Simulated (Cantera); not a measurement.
An isothermal, constant-pressure homogeneous reactor starts with C2H6 : O2 : N2 = 0.0045 : 0.004 : 1 (molar parts), equivalence ratio 3.9, at 1275 K and 0.790 atm.

Detailed kinetics in Cantera: GRI-Mech 3.0 (53 species, 325 reactions).

x: mole fraction; the columns are a selection and need not sum to one.

```json
[
 {"t (s)": "5.00e-5", "x C2H6": "0.00446", "x O2": "0.00397", "x CH2O": "2.10e-9", "x CH2CO": "<1e-12", "x NO": "<1e-12", "x CO2": "7.24e-12", "x NO2": "<1e-12"},
 {"t (s)": "0.000123", "x C2H6": "0.00446", "x O2": "0.00397", "x CH2O": "1.52e-8", "x CH2CO": "1.43e-11", "x NO": "<1e-12", "x CO2": "2.13e-10", "x NO2": "<1e-12"},
 {"t (s)": "0.000302", "x C2H6": "0.00443", "x O2": "0.00396", "x CH2O": "2.69e-7", "x CH2CO": "3.17e-9", "x NO": "<1e-12", "x CO2": "7.08e-9", "x NO2": "<1e-12"},
 {"t (s)": "0.000743", "x C2H6": "0.00418", "x O2": "0.00394", "x CH2O": "6.37e-6", "x CH2CO": "4.84e-7", "x NO": "1.20e-11", "x CO2": "1.93e-7", "x NO2": "<1e-12"},
 {"t (s)": "0.00183", "x C2H6": "0.00321", "x O2": "0.00383", "x CH2O": "3.20e-5", "x CH2CO": "1.17e-5", "x NO": "1.58e-10", "x CO2": "1.74e-6", "x NO2": "1.35e-12"},
 {"t (s)": "0.00449", "x C2H6": "0.00113", "x O2": "___", "x CH2O": "5.40e-5", "x CH2CO": "0.000105", "x NO": "1.52e-9", "x CO2": "1.34e-5", "x NO2": "7.06e-12"},
 {"t (s)": "0.0110", "x C2H6": "6.47e-5", "x O2": "___", "x CH2O": "1.69e-5", "x CH2CO": "0.000105", "x NO": "1.56e-8", "x CO2": "0.000106", "x NO2": "1.54e-11"},
 {"t (s)": "0.0272", "x C2H6": "2.18e-5", "x O2": "___", "x CH2O": "4.14e-6", "x CH2CO": "3.70e-5", "x NO": "1.80e-8", "x CO2": "0.000173", "x NO2": "9.72e-12"},
 {"t (s)": "0.0668", "x C2H6": "1.00e-5", "x O2": "___", "x CH2O": "1.37e-6", "x CH2CO": "1.83e-5", "x NO": "1.42e-8", "x CO2": "0.000204", "x NO2": "5.88e-12"},
 {"t (s)": "0.164", "x C2H6": "4.71e-6", "x O2": "___", "x CH2O": "5.15e-7", "x CH2CO": "9.67e-6", "x NO": "1.08e-8", "x CO2": "0.000224", "x NO2": "3.53e-12"},
 {"t (s)": "0.404", "x C2H6": "2.11e-6", "x O2": "___", "x CH2O": "2.00e-7", "x CH2CO": "4.72e-6", "x NO": "8.54e-9", "x CO2": "0.000239", "x NO2": "2.00e-12"},
 {"t (s)": "0.993", "x C2H6": "8.61e-7", "x O2": "___", "x CH2O": "7.54e-8", "x CH2CO": "1.97e-6", "x NO": "7.19e-9", "x CO2": "0.000254", "x NO2": "1.01e-12"},
 {"t (s)": "2.44", "x C2H6": "3.16e-7", "x O2": "___", "x CH2O": "2.61e-8", "x CH2CO": "6.82e-7", "x NO": "6.35e-9", "x CO2": "0.000268", "x NO2": "<1e-12"},
 {"t (s)": "6.00", "x C2H6": "1.23e-7", "x O2": "___", "x CH2O": "7.64e-9", "x CH2CO": "2.07e-7", "x NO": "5.70e-9", "x CO2": "0.000285", "x NO2": "<1e-12"}
]
```

Q: Complete the blanks.

A: 
- 0.00449, x O2: 0.00328
- 0.0110, x O2: 0.00150
- 0.0272, x O2: 0.000646
- 0.0668, x O2: 0.000313
- 0.164, x O2: 0.000152
- 0.404, x O2: 7.02e-5
- 0.993, x O2: 2.95e-5
- 2.44, x O2: 1.08e-5
- 6.00, x O2: 3.11e-6
